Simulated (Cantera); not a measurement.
Cantera run, input and output.

```python
import numpy as np
import cantera as ct

gas = ct.Solution("gri30.yaml")
gas.TPX = 798, 500000, {'C2H4': 1, 'O2': 4.92, 'N2': 18.5}
inlet = ct.Reservoir(gas, clone=True)
gas.equilibrate("HP")  # start burning
reactor = ct.IdealGasConstPressureReactor(gas, energy="on", clone=False)
exhaust = ct.Reservoir(gas, clone=True)
tau = [0.083, 0.039, 0.018, 0.0084, 0.0039, 0.0018, 0.00086, 0.0004, 0.00019, 8.8e-05][0]
for a, b in ((inlet, reactor), (reactor, exhaust)):
    ct.MassFlowController(a, b, mdot=lambda t: reactor.mass / tau)
net = ct.ReactorNet([reactor])
show = ['C2H4', 'O2', 'CH2CO', 'CO', 'H2']

rows = []
print(f"{'tau/s':>10s}{'T/K':>9s}" + "".join(f"{s:>11s}" for s in show))
for tau in [0.083, 0.039, 0.018, 0.0084, 0.0039, 0.0018, 0.00086, 0.0004, 0.00019, 8.8e-05]:
    net.initial_time = 0.0
    net.advance(30 * tau)
    before = gas.X
    net.advance(40 * tau)
    drift = np.max(np.abs(gas.X - before) / (gas.X + 1e-9))
    rows.append([gas.T, *gas[show].X, drift])
    print(f"{tau:10.3e}{gas.T:9.1f}" + "".join(f"{x:11.3e}" for x in gas[show].X))
```

Result:

```
     tau/s      T/K       C2H4         O2      CH2CO         CO         H2
 8.300e-02   2209.6  4.919e-07  7.670e-02  1.616e-07  9.067e-04  1.656e-04
 3.900e-02   2211.1  1.010e-06  7.728e-02  3.388e-07  9.801e-04  1.748e-04
 1.800e-02   2211.0  2.071e-06  7.772e-02  7.214e-07  1.121e-03  1.921e-04
 8.400e-03   2208.6  4.061e-06  7.802e-02  1.509e-06  1.391e-03  2.254e-04
 3.900e-03   2202.5  7.579e-06  7.828e-02  3.121e-06  1.897e-03  2.897e-04
 1.800e-03   2191.3  1.336e-05  7.859e-02  6.330e-06  2.795e-03  4.068e-04
 8.600e-04   2173.8  2.195e-05  7.904e-02  1.207e-05  4.183e-03  5.908e-04
 4.000e-04   2146.5  3.599e-05  7.977e-02  2.278e-05  6.367e-03  8.789e-04
 1.900e-04   2108.9  5.858e-05  8.092e-02  4.092e-05  9.429e-03  1.270e-03
 8.800e-05   2055.8  1.004e-04  8.279e-02  7.329e-05  1.385e-02  1.790e-03
```

Model: GRI-Mech 3.0 (53 species, 325 reactions), integrated in Cantera. GRI-Mech 3.0 was tuned for natural gas; its chemistry of ethylene as a main component is partial and can be far from experiment.
